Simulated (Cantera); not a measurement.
Mixture: 4.52 % C2H4, 22.2 % O2, 73.2 % N2, at 1.00 bar, adiabatic and at constant volume. Ignition delay is the time to a rise of 400 K.

Cantera simulation using GRI-Mech 3.0 (53 species, 325 reactions); the numbers are that mechanism's predictions, not measurements. GRI-Mech 3.0 was tuned for natural gas; its chemistry of ethylene as a main component is partial and can be far from experiment.

Problem. Predict: delay at 1198 K; delay at 1348 K; delay at 1498 K; delay at 1648 K; apparent activation energy between 1573 and 1723 K.

Solution. 
| Property | Result |
|---|---|
| delay at 1198 K | 0.340 ms |
| delay at 1348 K | 72.8 µs |
| delay at 1498 K | 33.8 µs |
| delay at 1648 K | 19.5 µs |
| apparent activation energy between 1573 and 1723 K | 74 kJ/mol |
